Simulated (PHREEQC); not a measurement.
PHREEQC input (ion-association model, wateq4f.dat):

```
SOLUTION 1
  temp 25
  units mmol/kgw
  pH 3.38
  pe 12.6
  Na 6.26
  K 0.778
  Ca 11.7
  Mg 0.0292
  Cl 8.86
  S(6) 11.2
  Al 0.0132
  Pb 0.145
  Zn 0.0221
END
```

Output (species under 1e-10 mol/kgw left out):

```
Initial solution 1.

-----------------------------Solution composition------------------------------

	Elements           Molality       Moles

	Al                1.320e-05   1.320e-05
	Ca                1.170e-02   1.170e-02
	Cl                8.860e-03   8.860e-03
	K                 7.780e-04   7.780e-04
	Mg                2.920e-05   2.920e-05
	Na                6.260e-03   6.260e-03
	Pb                1.450e-04   1.450e-04
	S(6)              1.120e-02   1.120e-02
	Zn                2.210e-05   2.210e-05

----------------------------Description of solution----------------------------

                                       pH  =   3.380
                                       pe  =  12.600
                        Activity of water  =   0.999
                 Ionic strength (mol/kgw)  =   4.089e-02
                       Mass of water (kg)  =   1.000e+00
                 Total alkalinity (eq/kg)  =  -6.744e-04
                       Temperature (°C)  =  25.00
                  Electrical balance (eq)  =   2.846e-04
 Percent error, 100*(Cat-|An|)/(Cat+|An|)  =   0.58
                               Iterations  =   7
                                  Total H  = 1.110131e+02
                                  Total O  = 5.555102e+01

----------------------------Distribution of species----------------------------

                                               Log       Log       Log    mole V
   Species          Molality    Activity  Molality  Activity     Gamma  cm³/mol

   H+              4.837e-04   4.169e-04    -3.315    -3.380    -0.065      0.00
   H2O             5.551e+01   9.994e-01     1.744    -0.000     0.000     18.07
Al            1.320e-05
   AlSO4+          9.493e-06   7.907e-06    -5.023    -5.102    -0.079     (0)
   Al+3            2.554e-06   6.704e-07    -5.593    -6.174    -0.581     (0)
   Al(SO4)2-       1.120e-06   9.325e-07    -5.951    -6.030    -0.079     (0)
   AlOH+2          3.212e-08   1.596e-08    -7.493    -7.797    -0.304     (0)
   AlHSO4+2        6.080e-10   2.923e-10    -9.216    -9.534    -0.318     (0)
   Al(OH)2+        3.573e-10   3.000e-10    -9.447    -9.523    -0.076     (0)
Ca            1.170e-02
   Ca+2            8.552e-03   4.257e-03    -2.068    -2.371    -0.303     (0)
   CaSO4           3.138e-03   3.168e-03    -2.503    -2.499     0.004     (0)
   CaHSO4+         9.292e-06   7.737e-06    -5.032    -5.111    -0.080     (0)
Cl            8.860e-03
   Cl-             8.849e-03   7.308e-03    -2.053    -2.136    -0.083     (0)
   PbCl+           1.102e-05   9.179e-06    -4.958    -5.037    -0.080     (0)
   ZnCl+           1.798e-07   1.490e-07    -6.745    -6.827    -0.081     (0)
   PbCl2           1.053e-07   1.063e-07    -6.978    -6.973     0.004     (0)
   ZnCl2           1.130e-09   1.140e-09    -8.947    -8.943     0.004     (0)
   PbCl3-          7.412e-10   6.172e-10    -9.130    -9.210    -0.080     (0)
K             7.780e-04
   K+              7.584e-04   6.264e-04    -3.120    -3.203    -0.083     (0)
   KSO4-           1.955e-05   1.642e-05    -4.709    -4.785    -0.076     (0)
Mg            2.920e-05
   Mg+2            2.028e-05   1.030e-05    -4.693    -4.987    -0.294     (0)
   MgSO4           8.924e-06   9.009e-06    -5.049    -5.045     0.004     (0)
Na            6.260e-03
   Na+             6.146e-03   5.130e-03    -2.211    -2.290    -0.078     (0)
   NaSO4-          1.142e-04   9.590e-05    -3.942    -4.018    -0.076     (0)
Pb            1.450e-04
   Pb+2            6.563e-05   3.155e-05    -4.183    -4.501    -0.318     (0)
   PbSO4           6.555e-05   6.617e-05    -4.183    -4.179     0.004     (0)
   PbCl+           1.102e-05   9.179e-06    -4.958    -5.037    -0.080     (0)
   Pb(SO4)2-2      2.694e-06   1.295e-06    -5.570    -5.888    -0.318     (0)
   PbCl2           1.053e-07   1.063e-07    -6.978    -6.973     0.004     (0)
   PbOH+           1.771e-09   1.475e-09    -8.752    -8.831    -0.080     (0)
   PbCl3-          7.412e-10   6.172e-10    -9.130    -9.210    -0.080     (0)
S(6)          1.120e-02
   SO4-2           7.638e-03   3.730e-03    -2.117    -2.428    -0.311     (0)
   CaSO4           3.138e-03   3.168e-03    -2.503    -2.499     0.004     (0)
   HSO4-           1.815e-04   1.512e-04    -3.741    -3.821    -0.079     (0)
   NaSO4-          1.142e-04   9.590e-05    -3.942    -4.018    -0.076     (0)
   PbSO4           6.555e-05   6.617e-05    -4.183    -4.179     0.004     (0)
   KSO4-           1.955e-05   1.642e-05    -4.709    -4.785    -0.076     (0)
   AlSO4+          9.493e-06   7.907e-06    -5.023    -5.102    -0.079     (0)
   CaHSO4+         9.292e-06   7.737e-06    -5.032    -5.111    -0.080     (0)
   MgSO4           8.924e-06   9.009e-06    -5.049    -5.045     0.004     (0)
   ZnSO4           6.561e-06   6.623e-06    -5.183    -5.179     0.004     (0)
   Pb(SO4)2-2      2.694e-06   1.295e-06    -5.570    -5.888    -0.318     (0)
   Al(SO4)2-       1.120e-06   9.325e-07    -5.951    -6.030    -0.079     (0)
   Zn(SO4)2-2      4.177e-07   2.008e-07    -6.379    -6.697    -0.318     (0)
   AlHSO4+2        6.080e-10   2.923e-10    -9.216    -9.534    -0.318     (0)
Zn            2.210e-05
   Zn+2            1.494e-05   7.575e-06    -4.826    -5.121    -0.295     (0)
   ZnSO4           6.561e-06   6.623e-06    -5.183    -5.179     0.004     (0)
   Zn(SO4)2-2      4.177e-07   2.008e-07    -6.379    -6.697    -0.318     (0)
   ZnCl+           1.798e-07   1.490e-07    -6.745    -6.827    -0.081     (0)
   ZnCl2           1.130e-09   1.140e-09    -8.947    -8.943     0.004     (0)

------------------------------Saturation indices-------------------------------

  Phase               SI** log IAP   log K(298 K,   1 atm)

  Al(OH)3(a)       -6.83      3.97   10.80  Al(OH)3
  AlumK            -9.07    -14.24   -5.17  KAl(SO4)2:12H2O
  Alunite          -4.90     -6.30   -1.40  KAl3(SO4)2(OH)6
  Anglesite         0.86     -6.93   -7.79  PbSO4
  Basaluminite    -16.03      6.67   22.70  Al4(OH)10SO4
  Bianchite        -5.79     -7.55   -1.76  ZnSO4:6H2O
  Boehmite         -4.62      3.97    8.58  AlOOH
  Brucite         -15.07      1.77   16.84  Mg(OH)2
  Cotunnite        -4.00     -8.77   -4.77  PbCl2
  Diaspore         -2.91      3.97    6.88  AlOOH
  Epsomite         -5.28     -7.42   -2.14  MgSO4:7H2O
  Gibbsite         -4.14      3.97    8.11  Al(OH)3
  Goslarite        -5.59     -7.55   -1.96  ZnSO4:7H2O
  Gypsum           -0.22     -4.80   -4.58  CaSO4:2H2O
  H2(g)           -31.96    -35.11   -3.15  H2
  H2O(g)           -1.51     -0.00    1.51  H2O
  Halite           -6.01     -4.43    1.58  NaCl
  Jurbanite        -1.99     -5.22   -3.23  AlOHSO4
  Larnakite        -4.39     -4.67   -0.28  PbO:PbSO4
  Litharge        -10.46      2.26   12.72  PbO
  Massicot        -10.65      2.26   12.91  PbO
  Minium          -34.95     38.74   73.69  Pb3O4
  Mirabilite       -5.90     -7.01   -1.11  Na2SO4:10H2O
  O2(g)           -19.27    -22.16   -2.89  O2
  Pb(OH)2          -5.89      2.26    8.15  Pb(OH)2
  Pb2O(OH)2       -21.68      4.52   26.20  PbO:Pb(OH)2
  Pb2O3           -24.56     36.48   61.04  Pb2O3
  Pb3O2SO4        -12.81     -2.41   10.40  PbSO4:2PbO
  Pb4(OH)6SO4     -21.25     -0.15   21.10  Pb4(OH)6SO4
  Pb4O3SO4        -22.25     -0.15   22.10  PbSO4:3PbO
  PbMetal         -33.97    -29.70    4.27  Pb
  PbO:0.3H2O      -10.72      2.26   12.98  PbO:0.33H2O
  Plattnerite     -15.08     34.22   49.30  PbO2
  Portlandite     -18.41      4.39   22.80  Ca(OH)2
  Thenardite       -6.83     -7.01   -0.18  Na2SO4
  Zincite(c)       -9.50      1.64   11.14  ZnO
  Zincosite       -10.56     -7.55    3.01  ZnSO4
  Zn(OH)2-a       -10.81      1.64   12.45  Zn(OH)2
  Zn(OH)2-b       -10.11      1.64   11.75  Zn(OH)2
  Zn(OH)2-c       -10.56      1.64   12.20  Zn(OH)2
  Zn(OH)2-e        -9.86      1.64   11.50  Zn(OH)2
  Zn(OH)2-g       -10.07      1.64   11.71  Zn(OH)2
  Zn2(OH)2SO4     -13.41     -5.91    7.50  Zn2(OH)2SO4
  Zn2(OH)3Cl      -17.44     -2.24   15.20  Zn2(OH)3Cl
  Zn3O(SO4)2      -32.48    -13.46   19.02  ZnO:2ZnSO4
  Zn4(OH)6SO4     -31.03     -2.63   28.40  Zn4(OH)6SO4
  Zn5(OH)8Cl2     -41.34     -2.84   38.50  Zn5(OH)8Cl2
  ZnCl2           -16.42     -9.39    7.03  ZnCl2
  ZnMetal         -56.08    -30.32   25.76  Zn
  ZnO(a)           -9.67      1.64   11.31  ZnO
  ZnSO4:H2O        -6.98     -7.55   -0.57  ZnSO4:H2O

**For a gas, SI = log10(fugacity). Fugacity = pressure * phi / 1 atm.
  For ideal gases, phi = 1.
```

This is a speciation only: nothing precipitates in the calculation. Examples of supersaturated solids here: Anglesite. Others may be too. Rows of some solids may be left out of the saturation table.
